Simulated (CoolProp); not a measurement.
A single-stage vapour-compression cycle with R1234ze(E): evaporating at 218.15 K (dew point), condensing at 259.15 K (bubble point), superheat 8 K, subcooling 0 K, compressor efficiency 0.9, no pressure losses. Each further row changes one setting.

Model: reference Helmholtz-energy equation of state, Thol 2016, in CoolProp.

| case | cooling COP | pressure ratio | discharge temperature (K) | refrigerating effect (kJ/kg) | volumetric capacity (kJ/m³) |
|---|---|---|---|---|---|
| as stated | 4.08 | 8.12 | 280.7 | 170 | 160 |
| evaporating temperature 223.15 K | 4.85 | 5.99 | 278.1 | 173 | 217 |
| condensing temperature 254.15 K | 4.75 | 6.56 | 274.8 | 176 | 166 |
| subcooling 5 K | 4.23 | 8.12 | 280.7 | 176 | 166 |
| superheat 18 K | 4.08 | 8.12 | 291.5 | 177 | 160 |
| compressor efficiency 0.8 | 3.62 | 8.12 | 286.6 | 170 | 160 |
